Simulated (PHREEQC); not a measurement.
PHREEQC input (Pitzer model, pitzer.dat):

```
SOLUTION 1
  temp 25
  units mol/kgw
  pH 7 charge
  K 4.4
  Cl 0.39
  Na 0.39
END
```

Output (species under 1e-12 mol/kgw left out):

```
Initial solution 1.

-----------------------------Solution composition------------------------------

	Elements           Molality       Moles

	Cl                3.900e-01   3.900e-01
	K                 4.400e+00   4.400e+00
	Na                3.900e-01   3.900e-01

----------------------------Description of solution----------------------------

                                       pH  =  15.140      Charge balance
                                       pe  =   4.000
    Specific Conductance (µS/cm,  25°C)  = 461853
                        Density (g/cm³)  =   1.18001
                               Volume (L)  =   1.07597
                        Activity of water  =   0.784
                 Ionic strength (mol/kgw)  =   4.790e+00
                       Mass of water (kg)  =   1.000e+00
                 Total alkalinity (eq/kg)  =   4.400e+00
                       Temperature (°C)  =  25.00
                  Electrical balance (eq)  =   4.361e-11
 Percent error, 100*(Cat-|An|)/(Cat+|An|)  =   0.00
                               Iterations  =  14
                         Gamma iterations  =   4
                      Osmotic coefficient  =   1.41048
                         Density of water  =   0.99704
                                  Total H  = 1.154124e+02
                                  Total O  = 5.990622e+01

----------------------------Distribution of species----------------------------

                                                    MacInnes  MacInnes
                                MacInnes       Log       Log       Log    mole V
   Species          Molality    Activity  Molality  Activity     Gamma  cm³/mol

   OH-             4.400e+00   1.096e+01     0.643     1.040     0.396      3.15
   H2O             5.551e+01   7.839e-01     1.744    -0.106     0.000     18.07
Cl            3.900e-01
   Cl-             3.900e-01   2.298e-01    -0.409    -0.639    -0.230     19.90
K             4.400e+00
   K+              4.400e+00   3.799e+00     0.643     0.580    -0.064     11.59
Na            3.900e-01
   Na+             3.900e-01   2.039e-01    -0.409    -0.690    -0.282      0.97

------------------------------Saturation indices-------------------------------

  Phase               SI** log IAP   log K(298 K,   1 atm)

  H2O(g)           -1.61     -0.11    1.50  H2O
  Halite           -2.91     -1.33    1.58  NaCl
  Sylvite          -0.96     -0.06    0.90  KCl

**For a gas, SI = log10(fugacity). Fugacity = pressure * phi / 1 atm.
  For ideal gases, phi = 1.
```

No solid was allowed to form. In brines, pH and single-ion activities rest on the MacInnes convention. Rows of some solids may be left out of the saturation table. The pe isn't typed and stays at its default of 4, so the indices of metals, sulfur and redox gases mean little.
